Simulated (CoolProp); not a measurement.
A single-stage vapour-compression cycle with the fluid: evaporating at 220.15 K (dew point), condensing at 285.15 K (bubble point), superheat 5 K, subcooling 2 K, compressor efficiency 0.7, no pressure losses. The same conditions are run with several fluids, on thermodynamics alone (safety and materials aside).

The numbers come from the reference Helmholtz-energy equation of state of each fluid (R125: Lemmon 2005; nitrous oxide: Lemmon 2006; R22: Kamei 1995; vinyl chloride: Thol 2022; R227EA: Lemmon 2016; R1123: Akasaka 2020) in CoolProp.

| fluid | cooling COP | pressure ratio | discharge temperature (K) | refrigerating effect (kJ/kg) | volumetric capacity (kJ/m³) |
|---|---|---|---|---|---|
| R125 | 1.63 | 12.2 | 315.4 | ? | ? |
| nitrous oxide | 1.52 | 7.30 | 395.6 | 209 | 3080 |
| R22 | 1.82 | 13.1 | 377.4 | 173 | 451 |
| vinyl chloride | 1.88 | 18.2 | 405.6 | 297 | 144 |
| R227EA | 1.64 | 19.9 | ? | 82.3 | 114 |
| R1123 | 1.67 | 9.98 | 338.2 | 135 | 943 |

Problem. Fill in the missing entries.

Solution. 
- R125, refrigerating effect (kJ/kg): 95.3
- R125, volumetric capacity (kJ/m³): 500
- R227EA, discharge temperature (K): 298.9
